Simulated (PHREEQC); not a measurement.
PHREEQC input (ion-association model, phreeqc.dat):

```
SOLUTION 1
  temp 20
  units mmol/kgw
  pH 7 charge
  S(-2) 12
  N(-3) 12
  C(4) 1.9
  Na 1.9
END
```

Output (species under 1e-10 mol/kgw left out):

```
Initial solution 1.

-----------------------------Solution composition------------------------------

	Elements           Molality       Moles

	C(4)              1.900e-03   1.900e-03
	N(-3)             1.200e-02   1.200e-02
	Na                1.900e-03   1.900e-03
	S(-2)             1.200e-02   1.200e-02

----------------------------Description of solution----------------------------

                                       pH  =   8.208      Charge balance
                                       pe  =   4.000
    Specific Conductance (µS/cm,  20°C)  = 1446
                        Density (g/cm³)  =   0.99846
                               Volume (L)  =   1.00232
                        Activity of water  =   1.000
                 Ionic strength (mol/kgw)  =   1.327e-02
                       Mass of water (kg)  =   1.000e+00
                 Total alkalinity (eq/kg)  =   1.390e-02
                       Total CO2 (mol/kg)  =   1.900e-03
                       Temperature (°C)  =  20.00
                  Electrical balance (eq)  =   2.929e-14
 Percent error, 100*(Cat-|An|)/(Cat+|An|)  =   0.00
                               Iterations  =   6
                                  Total H  = 1.110743e+02
                                  Total O  = 5.551189e+01

----------------------------Distribution of species----------------------------

                                               Log       Log       Log    mole V
   Species          Molality    Activity  Molality  Activity     Gamma  cm³/mol

   OH-             1.243e-06   1.104e-06    -5.905    -5.957    -0.051     -4.24
   H+              6.848e-09   6.195e-09    -8.164    -8.208    -0.043      0.00
   H2O             5.551e+01   9.995e-01     1.744    -0.000     0.000     18.05
C(4)          1.900e-03
   HCO3-           1.856e-03   1.660e-03    -2.731    -2.780    -0.048     24.38
   CO2             2.471e-05   2.479e-05    -4.607    -4.606     0.001     34.19
   CO3-2           1.762e-05   1.128e-05    -4.754    -4.948    -0.194     -5.43
   NaHCO3          1.623e-06   1.628e-06    -5.790    -5.788     0.001      1.80
   NaCO3-          3.092e-07   2.754e-07    -6.510    -6.560    -0.050     -1.41
N(-3)         1.200e-02
   NH4+            1.136e-02   1.005e-02    -1.945    -1.998    -0.053     17.86
   NH3             6.431e-04   6.451e-04    -3.192    -3.190     0.001     24.19
Na            1.900e-03
   Na+             1.898e-03   1.694e-03    -2.722    -2.771    -0.049     -1.64
   NaHCO3          1.623e-06   1.628e-06    -5.790    -5.788     0.001      1.80
   NaCO3-          3.092e-07   2.754e-07    -6.510    -6.560    -0.050     -1.41
S(-2)         1.200e-02
   HS-             1.136e-02   1.009e-02    -1.945    -1.996    -0.051     20.42
   H2S             6.378e-04   6.398e-04    -3.195    -3.194     0.001     37.14
   S-2             2.181e-07   1.389e-07    -6.661    -6.857    -0.196     (0)

------------------------------Saturation indices-------------------------------

  Phase               SI** log IAP   log K(293 K,   1 atm)

  CO2(g)           -3.20     -4.61   -1.41  CO2
  H2(g)           -24.46    -27.54   -3.09  H2
  H2O(g)           -1.63     -0.00    1.63  H2O
  H2S(g)           -2.20    -10.20   -8.00  H2S
  NH3(g)           -5.09     -3.19    1.90  NH3
  O2(g)           -36.08    -38.93   -2.85  O2
  Sulfur           16.22     21.22    5.00  S

**For a gas, SI = log10(fugacity). Fugacity = pressure * phi / 1 atm.
  For ideal gases, phi = 1.
```

This is a speciation only: nothing precipitates in the calculation. Rows of some solids may be left out of the saturation table. The pe isn't typed and stays at its default of 4, so the indices of metals, sulfur and redox gases mean little.
